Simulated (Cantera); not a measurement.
Standard-state values (1 bar) from the NASA 1993 polynomials, evaluated with Cantera. Values are per mole of reaction as written; species without (g) are pure solids or liquids, kept so even where they would boil at 1 bar. NbO: taken at fixed stoichiometry.

NbO + OH(g) = NbO₂ + H(g)

| T (K) | ΔH° (kJ) | ΔS° (J/K) | ΔG° (kJ) | log10 K |
|---|---|---|---|---|
| 300 | -196.6 | -60.5 | -178.5 | 31.08 |
| 1175 | -176.3 | -34.3 | -136.0 | 6.04 |
| 1250 | -174.6 | -32.9 | -133.5 | 5.58 |
| 1325 | ___ | ___ | ___ | ___ |
| 1400 | -172.1 | -31.0 | -128.7 | 4.80 |
| 1475 | -170.9 | -30.2 | -126.4 | 4.48 |
| 1550 | -169.8 | -29.5 | -124.1 | 4.18 |
| 1625 | ___ | ___ | ___ | ___ |

### Question
What belongs in the gaps?

### Answer

- 1325, ΔH° (kJ): -173.3
- 1325, ΔS° (J/K): -31.9
- 1325, ΔG° (kJ): -131.0
- 1325, log10 K: 5.17
- 1625, ΔH° (kJ): -168.8
- 1625, ΔS° (J/K): -28.8
- 1625, ΔG° (kJ): -122.0
- 1625, log10 K: 3.92
